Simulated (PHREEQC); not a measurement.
Part of a PHREEQC output (ion-association model, phreeqc.dat) (species under 1e-09 mol/kgw left out):

```
Initial solution 1.

-----------------------------Solution composition------------------------------

	Elements           Molality       Moles

	Al                3.200e-04   3.200e-04
	C(4)              2.503e-01   2.503e-01
	K                 5.000e-01   5.000e-01
	N(5)              9.600e-04   9.600e-04

----------------------------Description of solution----------------------------

                                       pH  =  11.411      Charge balance
                                       pe  =   4.000
    Specific Conductance (µS/cm,  25°C)  = 41003
                        Density (g/cm³)  =   1.02697
                               Volume (L)  =   1.00757
                        Activity of water  =   0.987
                 Ionic strength (mol/kgw)  =   7.442e-01
                       Mass of water (kg)  =   1.000e+00
                 Total alkalinity (eq/kg)  =   5.000e-01
                       Total CO2 (mol/kg)  =   2.503e-01
                       Temperature (°C)  =  25.00
                  Electrical balance (eq)  =   1.413e-12
 Percent error, 100*(Cat-|An|)/(Cat+|An|)  =   0.00
                               Iterations  =  11
                                  Total H  = 1.110241e+02
                                  Total O  = 5.626544e+01

----------------------------Distribution of species----------------------------

                                               Log       Log       Log    mole V
   Species          Molality    Activity  Molality  Activity     Gamma  cm³/mol

   OH-             4.280e-03   2.574e-03    -2.369    -2.589    -0.221     -2.51
   H2O             5.551e+01   9.872e-01     1.744    -0.006     0.000     18.07
Al            3.200e-04
   Al(OH)4-        3.200e-04   2.050e-04    -3.495    -3.688    -0.193     (0)
C(4)          2.503e-01
   CO3-2           2.442e-01   4.922e-02    -0.612    -1.308    -0.696     -1.78
   HCO3-           6.080e-03   4.074e-03    -2.216    -2.390    -0.174     27.18
   CO2             3.035e-08   3.602e-08    -7.518    -7.443     0.074     34.43
K             5.000e-01
   K+              5.000e-01   3.085e-01    -0.301    -0.511    -0.210      9.70
N(5)          9.600e-04
   NO3-            9.600e-04   5.552e-04    -3.018    -3.256    -0.238     30.34

------------------------------Saturation indices-------------------------------

  Phase               SI** log IAP   log K(298 K,   1 atm)

  Al(OH)3(a)       -3.23      7.57   10.80  Al(OH)3
  CO2(g)           -5.98     -7.44   -1.47  CO2
  Gibbsite         -0.54      7.57    8.11  Al(OH)3
  H2(g)           -30.87    -33.97   -3.10  H2
  H2O(g)           -1.51     -0.01    1.50  H2O
  O2(g)           -21.56    -24.45   -2.89  O2

**For a gas, SI = log10(fugacity). Fugacity = pressure * phi / 1 atm.
  For ideal gases, phi = 1.
```

**Question.** What share of the C does its main species hold, and what mean charge does dissolved C carry?

**Answer.** CO3-2 holds 98 % of the C; over all its species the charge per C is -1.98.

No solid was allowed to form. Ionic strength above about 0.7 mol/kgw puts this run outside the model's range. Complexes and solids missing from the database can't appear. Rows of some solids may be left out of the saturation table. The pe isn't typed and stays at its default of 4, so the indices of metals, sulfur and redox gases mean little.
